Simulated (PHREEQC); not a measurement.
Consider water at 25 °C with 0.00026 mol/kgw HF, 0.011 mol/kgw NaF, 0.00025 mol/kgw (NH4)2SiF6 and 0.0046 mol/kgw H2SO4. Closed to the air; pH follows from the charge balance.

Equilibrium calculation in PHREEQC: ion-association model, phreeqc.dat.

**Question.** Give the saturation index SI = log(IAP/K) of Quartz (SiO2), Chalcedony (SiO2), SiO2(a) (SiO2), before anything precipitates. Which could form?

**Answer.** Quartz -3.81; Chalcedony -4.24; SiO2(a) -5.07. All of them are undersaturated. (pH 2.83.)

SiF6-2 is the database's only silicon fluoride.

A positive SI says that a solid can form, not how fast.
